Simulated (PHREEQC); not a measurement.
Make-up at 25 °C: 180 mmol/kgw ZnCl2, 1.7 mmol/kgw KCl and 0.32 mmol/kgw H2SO4. Closed to the air; pH follows from the charge balance.

Computed with PHREEQC (ion-association model, wateq4f.dat).

Q: Give the saturation index SI = log(IAP/K) of Goslarite (ZnSO4:7H2O), Zincite(c) (ZnO), before anything precipitates. Which could form?

A: Goslarite -4.10; Zincite(c) -5.96. All of them are undersaturated. (pH 3.31.)

A positive SI says that a solid can form, not how fast.
